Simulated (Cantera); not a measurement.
# Reactions in the system H-Ni-S

Source: NASA polynomial tables (part measured, part estimated), evaluated in Cantera. Values are per mole of reaction as written; species without (g) are pure solids or liquids, kept so even where they would boil at 1 bar.

3 NiS + H₂S(g) = Ni₃S₄ + 2 H(g)

```json
[
 {"T (K)": "350", "ΔH° (kJ)": "420.6", "ΔS° (J/K)": "56.2", "ΔG° (kJ)": "400.9", "log10 K": "-59.83"},
 {"T (K)": "400", "ΔH° (kJ)": "422.3", "ΔS° (J/K)": "60.6", "ΔG° (kJ)": "398.0", "log10 K": "-51.97"},
 {"T (K)": "450", "ΔH° (kJ)": "424.0", "ΔS° (J/K)": "64.7", "ΔG° (kJ)": "394.9", "log10 K": "-45.84"},
 {"T (K)": "500", "ΔH° (kJ)": "425.9", "ΔS° (J/K)": "68.7", "ΔG° (kJ)": "391.5", "log10 K": "-40.90"},
 {"T (K)": "550", "ΔH° (kJ)": "427.9", "ΔS° (J/K)": "72.6", "ΔG° (kJ)": "388.0", "log10 K": "-36.85"},
 {"T (K)": "600", "ΔH° (kJ)": "430.1", "ΔS° (J/K)": "76.3", "ΔG° (kJ)": "384.3", "log10 K": "-33.45"}
]
```

Ni + H₂S(g) = 2 H(g) + NiS

```
T (K)  ΔH° (kJ)  ΔS° (J/K)  ΔG° (kJ)  log10 K
-----  --------  ---------  --------  -------
350       370.1       51.3     352.1   -52.55
400       371.5       55.1     349.5   -45.64
450       372.9       58.3     346.6   -40.24
500       374.2       61.2     343.6   -35.90
550       375.5       63.7     340.5   -32.34
600       376.7       65.8     337.3   -29.36
```

Ni₃S₂ = S₂(g) + 3 Ni

```csv
T (K),ΔH° (kJ),ΔS° (J/K),ΔG° (kJ),log10 K
350,344.4,182.9,280.3,-41.84
400,344.0,182.0,271.2,-35.42
450,343.7,181.1,262.1,-30.43
500,343.3,180.4,253.1,-26.44
550,343.0,179.8,244.1,-23.18
600,342.9,179.7,235.1,-20.47
```
